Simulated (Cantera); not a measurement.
Cantera with NASA thermochemical tables; ideal gases at 1 bar, condensed phases pure. Values are per mole of reaction as written; species without (g) are pure solids or liquids, kept so even where they would boil at 1 bar. TiN: taken at fixed stoichiometry.

Between 400 and 490 K, where is each reaction favourable under standard conditions?
- N₂(g) + 2 TiCl₄ ⇌ 2 TiN + 4 Cl₂(g)
- 2 HCl(g) + TiCl₂ ⇌ 2 H(g) + TiCl₄(g)
- TiCl₃(g) + 6 H₂(g) + 3 N(g) ⇌ 3 NH₄Cl + Ti


- N₂(g) + 2 TiCl₄ ⇌ 2 TiN + 4 Cl₂(g): ΔG° is 832 kJ at 400 K and 813 kJ at 490 K; it stays positive (K < 1). ΔH° is 915 kJ and ΔS° 209 J/K at 490 K.
- 2 HCl(g) + TiCl₂ ⇌ 2 H(g) + TiCl₄(g): ΔG° is 323 kJ at 400 K and 312 kJ at 490 K; it stays positive (K < 1). ΔH° is 375 kJ and ΔS° 128 J/K at 490 K.
- TiCl₃(g) + 6 H₂(g) + 3 N(g) ⇌ 3 NH₄Cl + Ti: ΔG° is -1324 kJ at 400 K and -1213 kJ at 490 K; it stays negative (K > 1). ΔH° is -1810 kJ and ΔS° -1218 J/K at 490 K.
